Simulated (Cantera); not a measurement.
Charge: 1 mol TEOS, a varied amount of NO, held at 29000 Pa.

Method: chemical equilibrium by Gibbs-energy minimisation in Cantera with the NASA 1993 tables (ideal gas, pure condensed phases). Candidate condensed phases: C, C6H6, C7H8, C8H18, H2O, Si, SiC, SiO2, Si2N2O, Si3N4; 151 gas species. The feed counts by its element totals alone. Mutual solubility and eutectic melting of coexisting phases are not modelled. The tables hold silica as quartz up to 1696 K and as liquid above; real silica turns to tridymite and cristobalite and melts near 1996 K. Rates play no part.

Stable condensed phases, one row left out:

```
T in K \ n(NO) in mol
         2.2 2.9 3.8 5.1 6.7 8.9  12
   1875    A   A   B   C   C   C   C
   1775    A   A   D   E   C   C   C
   1675    F   F   F   E   C   C   C
   1575    F   F   F   E   C   C   C
   1475    G   G   G   G   C   C   C
   1275    H   H   H   H   C   C   C
   1175    H   H   H   H   C   C   C
   1075    H   H   H   H   C   C   C
    975    H   H   H   H   H   C   C
    875    H   H   H   H   H   H   C
    775    H   H   H   H   H   H   H
    675    H   H   H   H   H   H   H
```

A: C + SiC; B: SiC; C: SiO2; D: SiC + Si2N2O; E: SiO2 + Si2N2O; F: C + Si2N2O; G: C + SiO2 + Si2N2O; H: C + SiO2.

Task: Give the row for 1375 K.

Result: 2.2: C + SiO2; 2.9: C + SiO2; 3.8: C + SiO2; 5.1: C + SiO2; 6.7: SiO2; 8.9: SiO2; 12: SiO2.
